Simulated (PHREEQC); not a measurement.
A made-up water analysis in mg/kgw, 25 °C, pH 5.66, pe 11.7:

| constituent | mg/kgw |
|---|---|
| Na | 2 |
| K | 0.0978 |
| Ca | 3.32 |
| Mg | 1.58 |
| Cl | 8.35 |
| S(6) as SO4 | 2.93 |
| Alkalinity as HCO3 | 5.38 |
| O(0) (dissolved oxygen) | 0.0091 |
| Si as SiO2 | 0.0302 |
| Sr | 0.00744 |
| Li | 0.000519 |
| Ba | 0.17 |

Valence states are taken as typed.

Equilibrium calculation in PHREEQC: ion-association model, wateq4f.dat.

Each row changes one thing in this solution. Precipitation was switched off in this run.

```
case                                              CO2 (mol/kgw)  CaSO4 (mol/kgw)  MgSO4 (mol/kgw)  CaHCO3+ (mol/kgw)  BaSO4 (mol/kgw)  HSO4- (mol/kgw)  SI of Barite (BaSO4)  SI of Quartz (SiO2)
------------------------------------------------  -------------  ---------------  ---------------  -----------------  ---------------  ---------------  --------------------  -------------------
as made                                                0.000432          3.94e-7          3.63e-7            8.52e-8          1.47e-8          5.83e-9                 -0.56                -2.32
pH from 5.66 to 5.5 at the same alkalinity             0.000632          3.94e-7          3.63e-7            8.61e-8          1.47e-8          8.43e-9                 -0.56                -2.32
Ba from 0.17 to 0.51 mg/kgw                            0.000432          3.93e-7          3.62e-7            8.51e-8          4.39e-8          5.82e-9                 -0.09                -2.32
temperature from 25 to 5 °C at the same typed pH       0.000632          3.27e-7          2.12e-7            5.34e-8          1.49e-8          3.96e-9                 -0.17                -2.00
O(0) from 0.0091 to 0.0273 mg/kgw                      0.000432          3.94e-7          3.63e-7            8.52e-8          1.47e-8          5.83e-9                 -0.56                -2.32
```

Complexes and solids missing from the database can't appear. Away from 25 °C the constants follow the database's enthalpies or fits; those with neither stay at their 25 °C values.
